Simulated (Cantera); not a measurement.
A closed system holds: 1 mol SiC, a varied amount of CO2, 1.4 mol N2, held at 1302 °C and 0.00900 bar.

Method: chemical equilibrium by Gibbs-energy minimisation in Cantera with the NASA 1993 tables (ideal gas, pure condensed phases). Candidate condensed phases: C, Si, SiC, SiO2, Si2N2O, Si3N4; 34 gas species. Mutual solubility and eutectic melting of coexisting phases are not modelled. Kinetics and transport are ignored.

Problem. At 1 mol CO2, list the 3 most abundant gas species with their mole fractions, and the condensed phases.

Solution. CO 0.607, N2 0.391, SiO 0.00249. Condensed: SiC(s) + Si2N2O(s).
